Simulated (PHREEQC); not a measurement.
Consider water at 20 °C with 0.0014 mol Na2SiF6 per kg of water. Closed to the air; pH follows from the charge balance.

Model: ion-association model, phreeqc.dat, run in PHREEQC.

Q: Give the saturation index SI = log(IAP/K) of Chalcedony (SiO2), Quartz (SiO2), SiO2(a) (SiO2), before anything precipitates. Which could form?

A: Chalcedony +0.24; Quartz +0.69; SiO2(a) -0.62. Supersaturated: Chalcedony, Quartz. (pH 3.24.)

SiF6-2 is the database's only silicon fluoride.
